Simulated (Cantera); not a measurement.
**(CH3)2SiCl2 + C2H4 + H2 (silicon carbide growth)**

Feed: 1 mol (CH3)2SiCl2, 0.0096 mol C2H4, 190 mol H2.

Method: chemical equilibrium by Gibbs-energy minimisation in Cantera with the NASA 1993 tables (ideal gas, pure condensed phases). Candidate condensed phases: C, C6H6, C7H8, C8H18, Si, SiC; 109 gas species. The feed counts by its element totals alone. The tables' values for SiCl3 are old estimates. The numbers say what is thermodynamically allowed, not how fast it happens.

### Question
Map the stable condensed phases over T = 750, 825, 900, 975, 1050, 1125, 1200, 1275, 1350, 1425, 1500, 1575, 1650 °C and P in Pa = 100, 270, 720, 1900, 5200, 14000, 37000, 100000.

### Answer
```
T in °C \ P in Pa
            100    270    720   1900   5200  14000  37000 100000
   1650       A      A      A      A      A      A      A      A
   1575       A      A      A      A      A      A      A      A
   1500       A      A      A      A      A      A      A      A
   1425       A      A      A      A      A      A      A      A
   1350       A      A      A      A      A      A      A      A
   1275       A      A      A      A      A      A      A      A
   1200       A      A      A      A      A      A      A      A
   1125       A      A      A      A      A      A      A      A
   1050       A      A      A      A      A      A      A      B
    975       A      A      A      A      A      A      A      B
    900       A      A      A      A      A      A      B      B
    825       A      A      A      A      A      A      B      B
    750       A      A      A      A      A      B      B      B
```
A: C + SiC; B: SiC.
